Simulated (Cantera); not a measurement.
Equilibrium for silicates and aluminates: Al2O3 + MgCl2 + O2

A closed system holds: 1 mol Al2O3, 0.91 mol MgCl2, 1.5 mol O2, equilibrated at 1498.15 K.

These are equilibrium values from Cantera (NASA tables, ideal gas, pure condensed phases), not measurements of a reactor. Candidate condensed phases: Al, AlCl3, Al2O3, Mg, MgAl2O4, MgCl2, MgO; 22 gas species. Mutual solubility and eutectic melting of coexisting phases are not modelled. Condensed phases not in the tables: alloys, solid solutions and most ternary compounds. Kinetics and transport are ignored.

From 10.0 Pa to 1000000 Pa the condensed part is Al2O3(s) + MgAl2O4(s). The main Al-bearing gas is AlCl3 throughout.

```
P (Pa)     x Cl   x O2   x Cl2  x MgCl2     x ClO   x AlCl3       x O  n Al2O3(s)  n MgAl2O4(s)
-------  ------  -----  ------  -------  --------  --------  --------  ----------  ------------
10        0.596  0.378  0.0107   0.0145   9.04e-5   9.14e-6  0.000243       0.131         0.869
36        0.551  0.392  0.0329   0.0231  0.000162   3.49e-5  0.000131       0.153         0.847
130       0.467  0.417  0.0852   0.0305  0.000268  0.000101   7.08e-5       0.169         0.831
460       0.350  0.448   0.170   0.0312  0.000392  0.000196   3.90e-5       0.165         0.835
1700      0.229  0.479   0.267   0.0246  0.000508  0.000265   2.10e-5       0.145         0.855
6000      0.138  0.501   0.343   0.0165  0.000590  0.000273   1.14e-5       0.125         0.875
22000    0.0774  0.516   0.396  0.00980  0.000643  0.000239   6.06e-6       0.110         0.890
77000    0.0429  0.524   0.426  0.00560  0.000672  0.000193   3.26e-6       0.101         0.899
280000   0.0230  0.529   0.444  0.00304  0.000689  0.000148   1.72e-6      0.0959         0.904
1000000  0.0123  0.531   0.454  0.00164  0.000698  0.000110   9.11e-7      0.0931         0.907
```
x: gas mole fraction; n: condensed amount in mol.
